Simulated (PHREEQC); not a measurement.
PHREEQC input (ion-association model, phreeqc.dat):

```
SOLUTION 1
  temp 25
  units mmol/kgw
  pH 7 charge
  Cl 19.897
  Ca 9.9
  F 0.14
  Na 0.237
END
```

Output (species under 1e-12 mol/kgw left out):

```
Initial solution 1.

-----------------------------Solution composition------------------------------

	Elements           Molality       Moles

	Ca                9.900e-03   9.900e-03
	Cl                1.990e-02   1.990e-02
	F                 1.400e-04   1.400e-04
	Na                2.370e-04   2.370e-04

----------------------------Description of solution----------------------------

                                       pH  =   7.003      Charge balance
                                       pe  =   4.000
    Specific Conductance (µS/cm,  25°C)  = 2313
                        Density (g/cm³)  =   0.99796
                               Volume (L)  =   1.00315
                        Activity of water  =   0.999
                 Ionic strength (mol/kgw)  =   2.994e-02
                       Mass of water (kg)  =   1.000e+00
                 Total alkalinity (eq/kg)  =   3.689e-18
                       Temperature (°C)  =  25.00
                  Electrical balance (eq)  =   2.700e-19
 Percent error, 100*(Cat-|An|)/(Cat+|An|)  =   0.00
                               Iterations  =   4
                                  Total H  = 1.110124e+02
                                  Total O  = 5.550622e+01

----------------------------Distribution of species----------------------------

                                               Log       Log       Log    mole V
   Species          Molality    Activity  Molality  Activity     Gamma  cm³/mol

   OH-             1.207e-07   1.018e-07    -6.918    -6.992    -0.074     -3.94
   H+              1.136e-07   9.933e-08    -6.945    -7.003    -0.058      0.00
   H2O             5.551e+01   9.995e-01     1.744    -0.000     0.000     18.07
Ca            9.900e-03
   Ca+2            9.900e-03   5.317e-03    -2.004    -2.274    -0.270    -17.74
   CaOH+           1.045e-08   8.880e-09    -7.981    -8.052    -0.071     (0)
Cl            1.990e-02
   Cl-             1.990e-02   1.683e-02    -1.701    -1.774    -0.073     18.21
F             1.400e-04
   F-              1.400e-04   1.181e-04    -3.854    -3.928    -0.074     -1.18
   HF              1.748e-08   1.760e-08    -7.757    -7.754     0.003     12.50
   NaF             1.365e-08   1.374e-08    -7.865    -7.862     0.003      7.26
   HF2-            9.388e-12   7.979e-12   -11.027   -11.098    -0.071     22.19
Na            2.370e-04
   Na+             2.370e-04   2.021e-04    -3.625    -3.694    -0.069     -1.28
   NaF             1.365e-08   1.374e-08    -7.865    -7.862     0.003      7.26

------------------------------Saturation indices-------------------------------

  Phase               SI** log IAP   log K(298 K,   1 atm)

  Fluorite          0.47    -10.13  -10.60  CaF2
  H2(g)           -22.05    -25.16   -3.10  H2
  H2O(g)           -1.50     -0.00    1.50  H2O
  Halite           -7.04     -5.47    1.57  NaCl
  O2(g)           -39.18    -42.07   -2.89  O2

**For a gas, SI = log10(fugacity). Fugacity = pressure * phi / 1 atm.
  For ideal gases, phi = 1.
```

This is a speciation only: nothing precipitates in the calculation. Examples of supersaturated solids here: Fluorite. Others may be too. Rows of some solids may be left out of the saturation table. The pe isn't typed and stays at its default of 4, so the indices of metals, sulfur and redox gases mean little.
